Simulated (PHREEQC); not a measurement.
PHREEQC input (ion-association model, wateq4f.dat):

```
SOLUTION 1
  temp 25
  units mmol/kgw
  pH 7 charge
  S(-2) 19
  N(-3) 19
  Na 0.37
  Cl 3.6
  Fe(2) 1.8
END
```

Output:

```
Initial solution 1.

-----------------------------Solution composition------------------------------

	Elements           Molality       Moles

	Cl                3.600e-03   3.600e-03
	Fe(2)             1.800e-03   1.800e-03
	N(-3)             1.900e-02   1.900e-02
	Na                3.700e-04   3.700e-04
	S(-2)             1.900e-02   1.900e-02

----------------------------Description of solution----------------------------

                                       pH  =   8.114      Charge balance
                                       pe  =   4.000
                        Activity of water  =   0.999
                 Ionic strength (mol/kgw)  =   1.821e-02
                       Mass of water (kg)  =   1.000e+00
                 Total alkalinity (eq/kg)  =   1.937e-02
                       Temperature (°C)  =  25.00
                  Electrical balance (eq)  =  -8.843e-12
 Percent error, 100*(Cat-|An|)/(Cat+|An|)  =  -0.00
                               Iterations  =   9
                                  Total H  = 1.111071e+02
                                  Total O  = 5.550622e+01

----------------------------Distribution of species----------------------------

                                               Log       Log       Log    mole V
   Species          Molality    Activity  Molality  Activity     Gamma  cm³/mol

   OH-             1.493e-06   1.302e-06    -5.826    -5.885    -0.060     (0)
   H+              8.608e-09   7.686e-09    -8.065    -8.114    -0.049      0.00
   H2O             5.551e+01   9.993e-01     1.744    -0.000     0.000     18.07
Cl            3.600e-03
   Cl-             3.600e-03   3.140e-03    -2.444    -2.503    -0.059     (0)
   FeCl+           2.904e-11   2.551e-11   -10.537   -10.593    -0.056     (0)
Fe(2)         1.800e-03
   Fe(HS)3-        1.073e-03   9.388e-04    -2.970    -3.027    -0.058     (0)
   Fe(HS)2         7.274e-04   7.305e-04    -3.138    -3.136     0.002     (0)
   Fe+2            9.709e-09   5.885e-09    -8.013    -8.230    -0.217     (0)
   FeOH+           2.755e-10   2.420e-10    -9.560    -9.616    -0.056     (0)
   FeCl+           2.904e-11   2.551e-11   -10.537   -10.593    -0.056     (0)
   Fe(OH)2         2.667e-13   2.678e-13   -12.574   -12.572     0.002     (0)
   Fe(OH)3-        1.473e-15   1.294e-15   -14.832   -14.888    -0.056     (0)
H(0)          8.328e-28
   H2              4.164e-28   4.182e-28   -27.380   -27.379     0.002     (0)
N(-3)         1.900e-02
   NH4+            1.784e-02   1.562e-02    -1.749    -1.806    -0.058     (0)
   NH3             1.158e-03   1.158e-03    -2.936    -2.936     0.000     (0)
Na            3.700e-04
   Na+             3.700e-04   3.244e-04    -3.432    -3.489    -0.057     (0)
O(0)          4.742e-38
   O2              2.371e-38   2.381e-38   -37.625   -37.623     0.002     (0)
S(-2)         1.900e-02
   HS-             1.354e-02   1.180e-02    -1.868    -1.928    -0.060     (0)
   Fe(HS)3-        1.073e-03   9.388e-04    -2.970    -3.027    -0.058     (0)
   H2S             7.897e-04   7.931e-04    -3.103    -3.101     0.002     (0)
   Fe(HS)2         7.274e-04   7.305e-04    -3.138    -3.136     0.002     (0)
   S-2             3.116e-07   1.855e-07    -6.506    -6.732    -0.225     (0)

------------------------------Saturation indices-------------------------------

  Phase               SI** log IAP   log K(298 K,   1 atm)

  FeS(ppt)          1.87     -2.04   -3.92  FeS
  H2(g)           -24.23    -27.38   -3.15  H2
  H2O(g)           -1.51     -0.00    1.51  H2O
  H2S(g)           -2.10     -3.10   -1.00  H2S
  Halite           -7.57     -5.99    1.58  NaCl
  Mackinawite       2.60     -2.04   -4.65  FeS
  NH3(g)           -4.71     -2.94    1.77  NH3
  O2(g)           -34.73    -37.62   -2.89  O2
  Pyrite           30.62     12.14  -18.48  FeS2
  Sulfur           16.29      1.27  -15.03  S

**For a gas, SI = log10(fugacity). Fugacity = pressure * phi / 1 atm.
  For ideal gases, phi = 1.
```

Precipitation was switched off in this run. Saturation is exceeded, for instance for Mackinawite, FeS(ppt); the values hold only as long as no solid forms. The polysulfide entries of wateq4f.dat were taken out for this run. Rows of some solids may be left out of the saturation table. The pe isn't typed and stays at its default of 4, so the indices of metals, sulfur and redox gases mean little.
